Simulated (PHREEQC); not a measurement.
Part of a PHREEQC output (ion-association model, phreeqc.dat) (species under 1e-09 mol/kgw left out):

```
Initial solution 1.

-----------------------------Solution composition------------------------------

	Elements           Molality       Moles

	C(4)              2.000e-02   2.000e-02
	Cl                8.600e-04   8.600e-04
	Na                2.100e-02   2.100e-02
	P                 7.200e-05   7.200e-05

----------------------------Description of solution----------------------------

                                       pH  =   8.180      Charge balance
                                       pe  =   4.000
    Specific Conductance (µS/cm,  25°C)  = 1809
                        Density (g/cm³)  =   0.99830
                               Volume (L)  =   1.00344
                        Activity of water  =   0.999
                 Ionic strength (mol/kgw)  =   2.106e-02
                       Mass of water (kg)  =   1.000e+00
                 Total alkalinity (eq/kg)  =   2.007e-02
                       Total CO2 (mol/kg)  =   2.000e-02
                       Temperature (°C)  =  25.00
                  Electrical balance (eq)  =  -1.558e-11
 Percent error, 100*(Cat-|An|)/(Cat+|An|)  =  -0.00
                               Iterations  =   6
                                  Total H  = 1.110320e+02
                                  Total O  = 5.556626e+01

----------------------------Distribution of species----------------------------

                                               Log       Log       Log    mole V
   Species          Molality    Activity  Molality  Activity     Gamma  cm³/mol

   OH-             1.772e-06   1.531e-06    -5.752    -5.815    -0.063     -3.98
   H+              7.443e-09   6.607e-09    -8.128    -8.180    -0.052      0.00
   H2O             5.551e+01   9.993e-01     1.744    -0.000     0.000     18.07
C(4)          2.000e-02
   HCO3-           1.933e-02   1.688e-02    -1.714    -1.773    -0.059     24.84
   CO2             2.497e-04   2.509e-04    -3.603    -3.601     0.002     34.43
   CO3-2           2.060e-04   1.198e-04    -3.686    -3.922    -0.235     -4.83
   NaHCO3          1.709e-04   1.717e-04    -3.767    -3.765     0.002      1.80
   NaCO3-          4.649e-05   4.036e-05    -4.333    -4.394    -0.061     -0.83
   (CO2)2          1.150e-09   1.155e-09    -8.939    -8.937     0.002     68.87
Cl            8.600e-04
   Cl-             8.600e-04   7.443e-04    -3.066    -3.128    -0.063     18.18
Na            2.100e-02
   Na+             2.079e-02   1.809e-02    -1.682    -1.742    -0.060     -1.32
   NaHCO3          1.709e-04   1.717e-04    -3.767    -3.765     0.002      1.80
   NaCO3-          4.649e-05   4.036e-05    -4.333    -4.394    -0.061     -0.83
   NaHPO4-         1.534e-06   1.339e-06    -5.814    -5.873    -0.059     35.00
P             7.200e-05
   HPO4-2          6.583e-05   3.796e-05    -4.182    -4.421    -0.239      7.14
   H2PO4-          4.626e-06   4.040e-06    -5.335    -5.394    -0.059     33.34
   NaHPO4-         1.534e-06   1.339e-06    -5.814    -5.873    -0.059     35.00
   PO4-3           9.393e-09   2.591e-09    -8.027    -8.587    -0.559    -22.30

------------------------------Saturation indices-------------------------------

  Phase               SI** log IAP   log K(298 K,   1 atm)

  CO2(g)           -2.13     -3.60   -1.47  CO2
  H2(g)           -24.41    -27.51   -3.10  H2
  H2O(g)           -1.50     -0.00    1.50  H2O
  Halite           -6.44     -4.87    1.57  NaCl
  O2(g)           -34.47    -37.36   -2.89  O2

**For a gas, SI = log10(fugacity). Fugacity = pressure * phi / 1 atm.
  For ideal gases, phi = 1.
```

Task: What share of the P does its main species hold, and what mean charge does dissolved P carry?

Result: HPO4-2 holds 91 % of the P; over all its species the charge per P is -1.91.

Precipitation was switched off in this run. Rows of some solids may be left out of the saturation table. The pe isn't typed and stays at its default of 4, so the indices of metals, sulfur and redox gases mean little.
